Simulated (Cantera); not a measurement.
What does this Cantera script print?

```python
import numpy as np
import cantera as ct

gas_names = """
    F FO FO2 F2 F2O FS2F,fluorodisu H HF HOF HO2 HSO3F H2 H2F2 H2O H2O2 H2S H2SO4 H3F3 H4F4 H5F5 H6F6
    H7F7 O OH O2 O3 S SF SF2 SF3 SF4 SF5 SF6 SH SO SOF2 SO2 SO2F2 SO3 S2 S2F2,thiothiony S2O S8
""".split()
cond_names = """
    H2O(s) H2O(L) H2SO4(L) S(cr1) S(cr2) S(L)
""".split()


# ... load() reads the species with a 1 bar reference pressure and builds the phases ...
atoms = {
    'HF': {'H': 1, 'F': 1},
    'SO2': {'S': 1, 'O': 2},
}
top_T = {}  # K; cautious upper limits of use, not melting points


# ... equilibrate(T, P, feed) seeds the gas with the atoms and calls Mixture.equilibrate('TP', solver="vcs", rtol=1e-11, max_steps=5000) ...
results = []
feed = {'HF': 1, 'SO2': 0.0095}  # mol
T = 2298.15  # K
P = 4200000  # Pa
mix = equilibrate(T, P, feed)
results.append((T, P, feed, dict(zip(mix.species_names, mix.species_moles))))
print(gas.report(threshold=1e-06))
for i in range(1, mix.n_phases):
    print(f"{mix.phase(i).name:16s} {mix.phase_moles(i):12.5e} mol")
```

Result:

```
       temperature   2298.2 K
          pressure   4.2e+06 Pa
           density   4.4886 kg/m^3
  mean mol. weight   20.421 kg/kmol
   phase of matter   gas

                          1 kg             1 kmol
                     ---------------   ---------------
          enthalpy       -1.0236e+07       -2.0902e+08  J
   internal energy       -1.1172e+07       -2.2813e+08  J
           entropy             10127         2.068e+05  J/K
    Gibbs function       -3.3509e+07       -6.8427e+08  J
 heat capacity c_p            1715.4             35030  J/K
 heat capacity c_v            1308.2             26715  J/K

                      mass frac. Y      mole frac. X     chem. pot. / RT
                     ---------------   ---------------   ---------------
                 F         0.0004662         0.0005011           -21.877
                 H        2.5159e-07        5.0968e-06           -13.768
                HF           0.96939           0.98947           -35.645
                H2        1.1724e-06        1.1875e-05           -27.536
              H2F2        0.00052903        0.00026999            -71.29
               H2O        0.00023026        0.00026101           -45.268
                 O        4.1355e-06        5.2784e-06           -17.732
                OH           1.5e-05         1.801e-05             -31.5
                O2        7.5951e-05        4.8471e-05           -35.465
                 S        4.7182e-06        3.0053e-06           -17.818
                SF        1.8169e-05        7.2667e-06           -39.695
               SF2        3.9533e-05        1.1523e-05           -61.573
                SO        0.00073605        0.00031275            -35.55
              SOF2        7.6626e-05        1.8183e-05           -79.305
               SO2          0.028395          0.009052           -53.283
               SO3        4.3595e-06         1.112e-06           -71.015
                S2        3.9236e-06        1.2496e-06           -35.636
     [  +26 minor]        6.3154e-06        1.7764e-06

S(L)              0.00000e+00 mol
```

Equilibrium computed with Cantera from the NASA thermochemical tables; the gas is ideal and each condensed phase is pure. The ideal-gas law is rough above about 30 bar. The tables' values for SOF2 are old estimates; treat these amounts as uncertain.
